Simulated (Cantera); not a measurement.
Cantera with NASA thermochemical tables; ideal gases at 1 bar, condensed phases pure. Values are per mole of reaction as written; species without (g) are pure solids or liquids, kept so even where they would boil at 1 bar.

N(g) + Cr₂O₃ ⇌ Cr₂N + 3 O(g), with ΔH° = 1284.4 kJ and ΔS° = 314.9 J/K at 300 K.

Problem. How far is the shortcut ΔG° ≈ ΔH°(300 K) − T·ΔS°(300 K) from the full temperature-dependent value at 1373, 1398, 1423, 1448, 1473, 1498 K?

Solution. 
```
T (K)  shortcut (kJ)  full (kJ)  difference (kJ)  difference in log10 K
-----  -------------  ---------  ---------------  ---------------------
1373           852.0      850.4              1.6                  -0.06
1398           844.1      842.4              1.7                  -0.06
1423           836.2      834.4              1.8                  -0.07
1448           828.4      826.4              1.9                  -0.07
1473           820.5      818.4              2.1                  -0.07
1498           812.6      810.4              2.2                  -0.08
```
The shortcut ignores the heat-capacity change of the reaction.
